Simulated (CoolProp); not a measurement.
The fluid at 293.15 K and 3.6 MPa (liquid) is heated at constant pressure to 447.3 K. The same conditions are run with several fluids, on thermodynamics alone (safety and materials aside).

The numbers come from the reference Helmholtz-energy equation of state of each fluid (sulfur hexafluoride: Guder 2009; R1123: Akasaka 2020; cyclohexane: Zhou 2014; R143a: Lemmon and Jacobsen 2000; R365MFC: Lemmon 2016) in CoolProp.

### Question
Rank sulfur hexafluoride, R1123, cyclohexane, R143a, R365MFC by heat (kJ/kg), highest first.

### Answer
cyclohexane (340), R143a (330), R1123 (305), R365MFC (242), sulfur hexafluoride (195)

| fluid | final phase | final density (kg/m³) |
|---|---|---|
| sulfur hexafluoride | gas | 156 |
| R1123 | gas | 87.5 |
| cyclohexane | liquid | 623 |
| R143a | gas | 94.9 |
| R365MFC | liquid | 814 |
